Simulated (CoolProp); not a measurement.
A single-stage vapour-compression cycle with R1234ze(Z): evaporating at 303.15 K (dew point), condensing at 349.15 K (bubble point), superheat 0 K, subcooling 8 K, compressor efficiency 0.7, no pressure losses. Each further row changes one setting.

Model: reference Helmholtz-energy equation of state, Akasaka 2019, in CoolProp.

| case | cooling COP | pressure ratio | discharge temperature (K) | refrigerating effect (kJ/kg) | volumetric capacity (kJ/m³) |
|---|---|---|---|---|---|
| as stated | 3.95 | 3.71 | 357.9 | 152 | 1570 |
| evaporating temperature 308.15 K | 4.60 | 3.15 | 356.6 | 155 | 1880 |
| condensing temperature 344.15 K | … | … | 352.5 | 159 | 1640 |
| subcooling 13 K | … | 3.71 | 357.9 | 159 | 1640 |
| superheat 10 K | 3.99 | 3.71 | … | 161 | 1600 |
| compressor efficiency 0.6 | 3.38 | 3.71 | 363.7 | 152 | 1570 |

Question: Complete the blanks.

Answer: 
- condensing temperature 344.15 K, cooling COP: 4.56
- condensing temperature 344.15 K, pressure ratio: 3.28
- subcooling 13 K, cooling COP: 4.13
- superheat 10 K, discharge temperature (K): 367.9
